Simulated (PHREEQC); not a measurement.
PHREEQC input (ion-association model, phreeqc.dat):

```
SOLUTION 1
  temp 40
  units mmol/kgw
  pH 7 charge
END
USE solution 1
INCREMENTAL_REACTIONS true
KINETICS 1
  Quartz
    -formula SiO2
    -m0 0.61
    -parms 15 1
  -steps 200000 117000 185000 294000 464000 740000 1.17e+06 1.85e+06 2.94e+06 4.64e+06 7.4e+06 1.17e+07 1.85e+07 2.94e+07 4.64e+07 7.4e+07
  -cvode true
EQUILIBRIUM_PHASES 1
  CO2(g) -1.5 10
  O2(g) -0.68 10
SELECTED_OUTPUT 1
  -reset false
  -pH true
  -pe true
  -ionic_strength true
  -water true
  -kinetic_reactants Quartz
  -totals C Si C(-4) C(4)
  -molalities H+ H4SiO4 CO3-2 OH- O2 HCO3- CO2 (CO2)2 H3SiO4- H2SiO4-2
  -saturation_indices Quartz
PRINT
  -reset false
END
```

Selected output (columns that matter, 16 of 16 rows; time (s) added in front):

```
time (s)	pH	mu	C	Si	m_H4SiO4	si_Quartz	k_Quartz	dk_Quartz
200000	4.7112	1.9546e-05	0.00076927	2.1137e-07	2.1137e-07	-2.9048	0.61	-2.1137e-07
317000	4.7112	1.9546e-05	0.00076927	3.3491e-07	3.349e-07	-2.705	0.61	-1.2354e-07
502000	4.7112	1.9546e-05	0.00076927	5.3005e-07	5.3004e-07	-2.5056	0.61	-1.9514e-07
796000	4.7112	1.9546e-05	0.00076927	8.3969e-07	8.3968e-07	-2.3058	0.61	-3.0964e-07
1.26e+06	4.7112	1.9546e-05	0.00076927	1.3272e-06	1.3272e-06	-2.1069	0.61	-4.8755e-07
2e+06	4.7112	1.9546e-05	0.00076927	2.1019e-06	2.1019e-06	-1.9073	0.61	-7.7464e-07
3.17e+06	4.7112	1.9546e-05	0.00076927	3.3194e-06	3.3193e-06	-1.7088	0.61	-1.2175e-06
5.02e+06	4.7112	1.9546e-05	0.00076926	5.2267e-06	5.2267e-06	-1.5117	0.60999	-1.9073e-06
7.96e+06	4.7112	1.9546e-05	0.00076926	8.2131e-06	8.213e-06	-1.3154	0.60999	-2.9864e-06
1.26e+07	4.7112	1.9546e-05	0.00076926	1.2817e-05	1.2816e-05	-1.1221	0.60999	-4.6036e-06
2e+07	4.7112	1.9546e-05	0.00076926	1.9889e-05	1.9889e-05	-0.9313	0.60998	-7.0725e-06
3.17e+07	4.7112	1.9546e-05	0.00076926	3.0429e-05	3.0428e-05	-0.7466	0.60997	-1.0539e-05
5.02e+07	4.7112	1.9546e-05	0.00076926	4.5604e-05	4.5604e-05	-0.5709	0.60995	-1.5175e-05
7.96e+07	4.7112	1.9546e-05	0.00076926	6.6398e-05	6.6397e-05	-0.4077	0.60993	-2.0793e-05
1.26e+08	4.7112	1.9546e-05	0.00076926	9.2371e-05	9.237e-05	-0.2643	0.60991	-2.5973e-05
2e+08	4.7112	1.9546e-05	0.00076926	0.00012098	0.00012098	-0.1472	0.60988	-2.8614e-05
```

At this temperature some constants are extrapolated from 25 °C, and those without enthalpy data are left unchanged.
